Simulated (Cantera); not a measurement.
Input: 1 mol SiC, 0.019 mol Si, a varied amount of N2, held at 10.0 mbar.

Cantera equilibrium calculation (NASA polynomials, part measured and part estimated; ideal gas, pure solids and liquids). Candidate condensed phases: C, Si, SiC, Si3N4; 20 gas species. N2 is the only nitrogen source here; it is nearly inert below about 1500 K, so the nitride shown seldom forms there in practice. Mutual solubility and eutectic melting of coexisting phases are not modelled. Kinetics and transport are ignored.

**Question.** What condenses at these points (T in K, n(N2) in mol): (2025, 8.3); (1575, 8.3); (2025, 0.17); (1500, 2.7); (1875, 0.096); (1500, 8.3)?

**Answer.** 
| T (K) | n(N2) in mol | condensed phases | Si condensed (%) |
|---|---|---|---|
| 2025 | 8.3 | SiC | 98.1 |
| 1575 | 8.3 | SiC + Si3N4 | 100.0 |
| 2025 | 0.17 | Si + SiC | 99.9 |
| 1500 | 2.7 | SiC + Si3N4 | 100.0 |
| 1875 | 0.096 | Si + SiC | 100.0 |
| 1500 | 8.3 | SiC + Si3N4 | 100.0 |
